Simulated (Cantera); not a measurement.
A counterflow diffusion flame at 0.632 atm, nozzles 20 mm apart: fuel side C₂H₄ : N₂ = 1 : 0.47 (molar parts) at 500 K, oxidiser side O₂ : N₂ = 0.18 : 0.82 (molar parts) at 498 K, fuel mass flux 0.91 times the oxidiser's; mixture-averaged transport, no radiation.

Model: GRI-Mech 3.0 (53 species, 325 reactions), integrated in Cantera. GRI-Mech 3.0 was tuned for natural gas; its chemistry of ethylene as a main component is partial and can be far from experiment. GRI-Mech 3.0 has no aromatics or soot, which form on the fuel side of real flames. The maximum strain rate includes the flame's own expansion and is several times the mean.

x: mole fraction; the columns are a selection and need not sum to one.

```json
[
 {"oxidiser flux (kg/m²/s)": "0.16", "max strain (1/s)": "186", "mean strain (1/s)": "34.9", "T max (K)": "2008", "peak x OH": "0.00593", "peak x H": "0.00511", "peak x NO": "0.000266", "peak x CO": "0.0716", "peak x C₂H₂": "0.0670"},
 {"oxidiser flux (kg/m²/s)": "0.21", "max strain (1/s)": "237", "mean strain (1/s)": "45.8", "T max (K)": "1996", "peak x OH": "0.00590", "peak x H": "0.00535", "peak x NO": "0.000254", "peak x CO": "0.0713", "peak x C₂H₂": "0.0665"},
 {"oxidiser flux (kg/m²/s)": "0.27", "max strain (1/s)": "298", "mean strain (1/s)": "58.9", "T max (K)": "1982", "peak x OH": "0.00581", "peak x H": "0.00554", "peak x NO": "0.000239", "peak x CO": "0.0709", "peak x C₂H₂": "0.0657"},
 {"oxidiser flux (kg/m²/s)": "0.35", "max strain (1/s)": "(withheld)", "mean strain (1/s)": "76.3", "T max (K)": "1968", "peak x OH": "0.00571", "peak x H": "0.00575", "peak x NO": "0.000222", "peak x CO": "0.0707", "peak x C₂H₂": "0.0648"},
 {"oxidiser flux (kg/m²/s)": "0.45", "max strain (1/s)": "472", "mean strain (1/s)": "98.1", "T max (K)": "1954", "peak x OH": "0.00560", "peak x H": "0.00593", "peak x NO": "0.000205", "peak x CO": "0.0707", "peak x C₂H₂": "0.0638"},
 {"oxidiser flux (kg/m²/s)": "0.59", "max strain (1/s)": "604", "mean strain (1/s)": "129", "T max (K)": "1938", "peak x OH": "0.00547", "peak x H": "0.00612", "peak x NO": "0.000185", "peak x CO": "0.0710", "peak x C₂H₂": "0.0625"},
 {"oxidiser flux (kg/m²/s)": "0.76", "max strain (1/s)": "760", "mean strain (1/s)": "166", "T max (K)": "1921", "peak x OH": "0.00530", "peak x H": "0.00625", "peak x NO": "0.000164", "peak x CO": "0.0716", "peak x C₂H₂": "0.0610"},
 {"oxidiser flux (kg/m²/s)": "0.98", "max strain (1/s)": "955", "mean strain (1/s)": "214", "T max (K)": "1901", "peak x OH": "0.00508", "peak x H": "0.00634", "peak x NO": "0.000142", "peak x CO": "0.0726", "peak x C₂H₂": "0.0590"},
 {"oxidiser flux (kg/m²/s)": "1.3", "max strain (1/s)": "(withheld)", "mean strain (1/s)": "283", "T max (K)": "1874", "peak x OH": "0.00477", "peak x H": "0.00634", "peak x NO": "(withheld)", "peak x CO": "0.0743", "peak x C₂H₂": "0.0561"}
]
```

Problem. Some entries are withheld; supply them.

Solution. 
- 0.35, max strain (1/s): 376
- 1.3, max strain (1/s): 1230
- 1.3, peak x NO: 0.000115
